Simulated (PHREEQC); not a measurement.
PHREEQC input (ion-association model, phreeqc.dat):

```
SOLUTION 1
  temp 25
  units mmol/kgw
  pH 7 charge
  S(6) 19.1
  Mn(2) 16
  C(4) 0.68
  Na 6.88
END
```

Output (species under 1e-12 mol/kgw left out):

```
Initial solution 1.

-----------------------------Solution composition------------------------------

	Elements           Molality       Moles

	C(4)              6.800e-04   6.800e-04
	Mn(2)             1.600e-02   1.600e-02
	Na                6.880e-03   6.880e-03
	S(6)              1.910e-02   1.910e-02

----------------------------Description of solution----------------------------

                                       pH  =   7.036      Charge balance
                                       pe  =   4.000
    Specific Conductance (µS/cm,  25°C)  = 2756
                        Density (g/cm³)  =   0.99981
                               Volume (L)  =   1.00311
                        Activity of water  =   0.999
                 Ionic strength (mol/kgw)  =   5.146e-02
                       Mass of water (kg)  =   1.000e+00
                 Total alkalinity (eq/kg)  =   6.800e-04
                       Total CO2 (mol/kg)  =   6.800e-04
                       Temperature (°C)  =  25.00
                  Electrical balance (eq)  =   3.608e-15
 Percent error, 100*(Cat-|An|)/(Cat+|An|)  =   0.00
                               Iterations  =   6
                                  Total H  = 1.110130e+02
                                  Total O  = 5.558459e+01

----------------------------Distribution of species----------------------------

                                               Log       Log       Log    mole V
   Species          Molality    Activity  Molality  Activity     Gamma  cm³/mol

   OH-             1.356e-07   1.098e-07    -6.868    -6.959    -0.092     -3.87
   H+              1.080e-07   9.212e-08    -6.966    -7.036    -0.069      0.00
   H2O             5.551e+01   9.994e-01     1.744    -0.000     0.000     18.07
C(4)          6.800e-04
   HCO3-           3.817e-04   3.157e-04    -3.418    -3.501    -0.082     24.98
   MnHCO3+         1.697e-04   1.397e-04    -3.770    -3.855    -0.084     (0)
   CO2             6.465e-05   6.542e-05    -4.189    -4.184     0.005     34.43
   MnCO3           6.265e-05   6.340e-05    -4.203    -4.198     0.005     (0)
   NaHCO3          9.637e-07   9.752e-07    -6.016    -6.011     0.005      1.80
   CO3-2           3.436e-07   1.607e-07    -6.464    -6.794    -0.330     -4.51
   NaCO3-          2.006e-08   1.644e-08    -7.698    -7.784    -0.086     -0.61
   (CO2)2          7.764e-11   7.857e-11   -10.110   -10.105     0.005     68.87
Mn(2)         1.600e-02
   Mn+2            1.037e-02   4.966e-03    -1.984    -2.304    -0.320    -18.70
   MnSO4           5.395e-03   5.459e-03    -2.268    -2.263     0.005     22.54
   MnHCO3+         1.697e-04   1.397e-04    -3.770    -3.855    -0.084     (0)
   MnCO3           6.265e-05   6.340e-05    -4.203    -4.198     0.005     (0)
   MnOH+           1.681e-06   1.385e-06    -5.774    -5.859    -0.084     (0)
Na            6.880e-03
   Na+             6.673e-03   5.493e-03    -2.176    -2.260    -0.085     -1.21
   NaSO4-          2.058e-04   1.702e-04    -3.687    -3.769    -0.082     15.48
   NaHCO3          9.637e-07   9.752e-07    -6.016    -6.011     0.005      1.80
   NaCO3-          2.006e-08   1.644e-08    -7.698    -7.784    -0.086     -0.61
S(6)          1.910e-02
   SO4-2           1.350e-02   6.181e-03    -1.870    -2.209    -0.339     15.25
   MnSO4           5.395e-03   5.459e-03    -2.268    -2.263     0.005     22.54
   NaSO4-          2.058e-04   1.702e-04    -3.687    -3.769    -0.082     15.48
   HSO4-           6.755e-08   5.536e-08    -7.170    -7.257    -0.086     40.46

------------------------------Saturation indices-------------------------------

  Phase               SI** log IAP   log K(298 K,   1 atm)

  CO2(g)           -2.72     -4.18   -1.47  CO2
  H2(g)           -22.12    -25.22   -3.10  H2
  H2O(g)           -1.50     -0.00    1.50  H2O
  Hausmannite      -3.66     57.37   61.03  Mn3O4
  Manganite        -2.54     22.80   25.34  MnOOH
  O2(g)           -39.05    -41.94   -2.89  O2
  Pyrochroite      -3.43     11.77   15.20  Mn(OH)2
  Pyrolusite       -7.54     33.84   41.38  MnO2:H2O
  Rhodochrosite     2.03     -9.10  -11.13  MnCO3

**For a gas, SI = log10(fugacity). Fugacity = pressure * phi / 1 atm.
  For ideal gases, phi = 1.
```

Precipitation was switched off in this run. The solution is supersaturated, for example in Rhodochrosite, so a real one may precipitate; this is no full list. Rows of some solids may be left out of the saturation table. The pe isn't typed and stays at its default of 4, so the indices of metals, sulfur and redox gases mean little.
